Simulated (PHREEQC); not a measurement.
Alkaline etch or developer: an equilibrium model

Solution (25 °C): 24 mmol/kgw NaOH and 0.071 mmol/kgw Na2SiO3. Closed to the air; pH follows from the charge balance.

Model: ion-association model, wateq4f.dat, run in PHREEQC.

Task: Give the saturation index SI = log(IAP/K) of Chalcedony (SiO2), SiO2(a) (SiO2), Quartz (SiO2), before anything precipitates. Which could form?

Result: Chalcedony -3.23; SiO2(a) -4.07; Quartz -2.80. All of them are undersaturated. (pH 12.31.)
